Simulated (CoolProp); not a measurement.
CF3OCH3 (HFE-143m) along the isobar 11.9 bar: density (kg/m³) from the reference equation and from simpler models built on Tc = 377.9 K, pc = 36.45 bar, ω = 0.289; each cubic takes its own stable root.

Model: reference Helmholtz-energy equation of state, Akasaka 2012, in CoolProp.

| T (K) | phase | reference |
|---|---|---|
| 296 | liquid | 1103 |
| 309.8 | liquid | 1054 |
| 323.6 | liquid | 999.1 |
| 337.3 | gas | 53.88 |
| 351.1 | gas | 49.59 |
| 364.9 | gas | 46.22 |
| 378.7 | gas | 43.45 |
| 392.4 | gas | 41.12 |
| 406.2 | gas | 39.09 |
| 420 | gas | 37.30 |

Task: How far does each simpler model (van der Waals, Redlich-Kwong, Soave-Redlich-Kwong, Peng-Robinson) lie from the reference over these 10 states: mean and median of the absolute difference, and the worst?

Result: 
- van der Waals: mean 30.7 %, median 4.6 %, worst -94.7 % at 323.6 K and 11.9 bar
- Redlich-Kwong: mean 14.9 %, median 2.3 %, worst -94.4 % at 323.6 K and 11.9 bar
- Soave-Redlich-Kwong: mean 6.3 %, median 1.7 %, worst -18.8 % at 323.6 K and 11.9 bar
- Peng-Robinson: mean 2.3 %, median 0.5 %, worst -7.8 % at 323.6 K and 11.9 bar

At some of these states van der Waals, Redlich-Kwong gives the other phase, because its saturation line lies elsewhere.
